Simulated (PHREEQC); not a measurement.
PHREEQC input (ion-association model, phreeqc.dat):

```
SOLUTION 1
  temp 25
  units mmol/kgw
  pH 7 charge
  F 62
  N(-3) 35
  Si 0.014
  Cl 1.5
END
```

Output (species under 1e-10 mol/kgw left out):

```
Initial solution 1.

-----------------------------Solution composition------------------------------

	Elements           Molality       Moles

	Cl                1.500e-03   1.500e-03
	F                 6.200e-02   6.200e-02
	N(-3)             3.500e-02   3.500e-02
	Si                1.400e-05   1.400e-05

----------------------------Description of solution----------------------------

                                       pH  =   3.195      Charge balance
                                       pe  =   4.000
    Specific Conductance (µS/cm,  25°C)  = 4152
                        Density (g/cm³)  =   0.99793
                               Volume (L)  =   1.00397
                        Activity of water  =   0.998
                 Ionic strength (mol/kgw)  =   3.575e-02
                       Mass of water (kg)  =   1.000e+00
                 Total alkalinity (eq/kg)  =  -2.850e-02
                       Temperature (°C)  =  25.00
                  Electrical balance (eq)  =  -3.562e-14
 Percent error, 100*(Cat-|An|)/(Cat+|An|)  =  -0.00
                               Iterations  =  14
                                  Total H  = 1.111809e+02
                                  Total O  = 5.550622e+01

----------------------------Distribution of species----------------------------

                                               Log       Log       Log    mole V
   Species          Molality    Activity  Molality  Activity     Gamma  cm³/mol

   H+              7.367e-04   6.389e-04    -3.133    -3.195    -0.062      0.00
   H2O             5.551e+01   9.984e-01     1.744    -0.001     0.000     18.07
Cl            1.500e-03
   Cl-             1.500e-03   1.253e-03    -2.824    -2.902    -0.078     18.22
F             6.200e-02
   F-              3.124e-02   2.603e-02    -1.505    -1.584    -0.079     -1.17
   HF              2.474e-02   2.495e-02    -1.607    -1.603     0.004     12.50
   HF2-            2.966e-03   2.492e-03    -2.528    -2.603    -0.076     22.21
   SiF6-2          1.400e-05   7.109e-06    -4.854    -5.148    -0.294     43.17
N(-3)         3.500e-02
   NH4+            3.500e-02   2.888e-02    -1.456    -1.539    -0.083     18.09
   NH3             2.555e-08   2.576e-08    -7.593    -7.589     0.004     24.42
Si            1.400e-05
   SiF6-2          1.400e-05   7.109e-06    -4.854    -5.148    -0.294     43.17

------------------------------Saturation indices-------------------------------

  Phase               SI** log IAP   log K(298 K,   1 atm)

  Chalcedony       -9.49    -13.04   -3.55  SiO2
  H2(g)           -14.44    -17.54   -3.10  H2
  H2O(g)           -1.50     -0.00    1.50  H2O
  NH3(g)           -9.39     -7.59    1.80  NH3
  O2(g)           -54.41    -57.30   -2.89  O2
  Quartz           -9.06    -13.04   -3.98  SiO2
  SiO2(a)         -10.33    -13.04   -2.71  SiO2

**For a gas, SI = log10(fugacity). Fugacity = pressure * phi / 1 atm.
  For ideal gases, phi = 1.
```

No solid was allowed to form. SiF6-2 is the database's only silicon fluoride. Rows of some solids may be left out of the saturation table. The pe isn't typed and stays at its default of 4, so the indices of metals, sulfur and redox gases mean little. The printed conductance leaves out ions that have no diffusion coefficient in the database.
